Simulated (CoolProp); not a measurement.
A simple Rankine cycle with diethyl ether: condensing at 303.15 K, boiler at 3.05 MPa, turbine inlet 547 K, turbine efficiency 0.6, pump efficiency 0.8, no recuperator. Each further row changes one setting.

Model: reference Helmholtz-energy equation of state, Thol 2014, in CoolProp.

```csv
case,thermal efficiency (%),net work (kJ/kg),heat in (kJ/kg),turbine exit temperature (K),volume ratio over the turbine
as stated,13.0,106,813,480.4,37.5
condensing temperature 295.15 K,13.8,115,832,476.1,50.4
boiler pressure 2.13 MPa,12.0,99.7,829,490.3,25.0
turbine efficiency 0.5,10.7,87.4,813,488.8,38.2
```
